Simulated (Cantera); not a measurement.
Source: NASA polynomial tables (part measured, part estimated), evaluated in Cantera. Values are per mole of reaction as written; species without (g) are pure solids or liquids, kept so even where they would boil at 1 bar. VO: taken at fixed stoichiometry.

4 VO + H₂O₂(g) → 2 V₂O₃ + 2 H(g)

| T (K) | ΔH° (kJ) | ΔS° (J/K) | ΔG° (kJ) | log10 K | condensed phases |
|---|---|---|---|---|---|
| 300 | -138.1 | 35.2 | -148.6 | 25.88 | VO(s), V₂O₃(s) |
| 923 | ? | ? | ? | ? | VO(s), V₂O₃(s) |
| 1073 | -119.8 | 68.2 | -192.9 | 9.39 | VO(s), V₂O₃(s) |
| 1223 | ? | ? | ? | ? | VO(s), V₂O₃(s) |
| 1373 | -117.2 | 70.3 | -213.7 | 8.13 | VO(s), V₂O₃(s) |
| 1523 | ? | ? | ? | ? | VO(s), V₂O₃(s) |
| 1673 | -115.8 | 71.2 | -235.0 | 7.34 | VO(s), V₂O₃(s) |
| 1823 | ? | ? | ? | ? | VO(s), V₂O₃(s) |
| 1973 | -114.8 | 71.8 | -256.4 | 6.79 | VO(s), V₂O₃(s) |
| 2123 | -328.4 | -31.8 | -260.9 | 6.42 | VO(l), V₂O₃(s) |

**Question.** Fill in the missing entries.

**Answer.** 
- 923, ΔH° (kJ): -121.8
- 923, ΔS° (J/K): 66.2
- 923, ΔG° (kJ): -182.8
- 923, log10 K: 10.35
- 1223, ΔH° (kJ): -118.3
- 1223, ΔS° (J/K): 69.4
- 1223, ΔG° (kJ): -203.2
- 1223, log10 K: 8.68
- 1523, ΔH° (kJ): -116.4
- 1523, ΔS° (J/K): 70.8
- 1523, ΔG° (kJ): -224.3
- 1523, log10 K: 7.69
- 1823, ΔH° (kJ): -115.3
- 1823, ΔS° (J/K): 71.5
- 1823, ΔG° (kJ): -245.7
- 1823, log10 K: 7.04
